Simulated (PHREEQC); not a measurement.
H3PO4 is added in steps, without added water, to 1 kg of water holding 0.0022 mol NaHCO3, 2.3e-05 mol Na2B4O7 and 0.00023 mol NaCl, at 5 °C. Oxygen is held at 0.21 atm. The system is closed to CO2. The run lets Halite precipitate or redissolve, and no other solid.

Base run: PHREEQC, ion-association model, phreeqc.dat. Each further column changes one thing. The table gives HCO3- (mol/kgw).

| H3PO4 added (mol) | base | Davies equation for every ion | metal-ligand complexes left out | all activity coefficients set to 1 | Debye-Hückel limiting law |
|---|---|---|---|---|---|
| 0 | 0.00215 | 0.00215 | 0.00215 | 0.00215 | 0.00215 |
| 0.0009875 | 0.00109 | 0.00109 | 0.00109 | 0.00110 | 0.00109 |
| 0.001728 | 0.000437 | 0.000436 | 0.000437 | 0.000443 | 0.000436 |
| 0.002716 | 2.00e-6 | 2.01e-6 | 2.00e-6 | 1.84e-6 | 2.02e-6 |
| 0.003456 | 8.21e-7 | 8.25e-7 | 8.21e-7 | 7.51e-7 | 8.31e-7 |
| 0.004444 | 4.79e-7 | 4.82e-7 | 4.79e-7 | 4.36e-7 | 4.86e-7 |
| 0.005184 | 3.72e-7 | 3.74e-7 | 3.72e-7 | 3.38e-7 | 3.78e-7 |
| 0.006172 | 2.92e-7 | 2.93e-7 | 2.92e-7 | 2.64e-7 | 2.96e-7 |
| 0.006913 | 2.53e-7 | 2.55e-7 | 2.53e-7 | 2.28e-7 | 2.57e-7 |
| 0.0079 | 2.17e-7 | 2.18e-7 | 2.17e-7 | 1.95e-7 | 2.21e-7 |

Constants without temperature data keep their 25 °C values here.
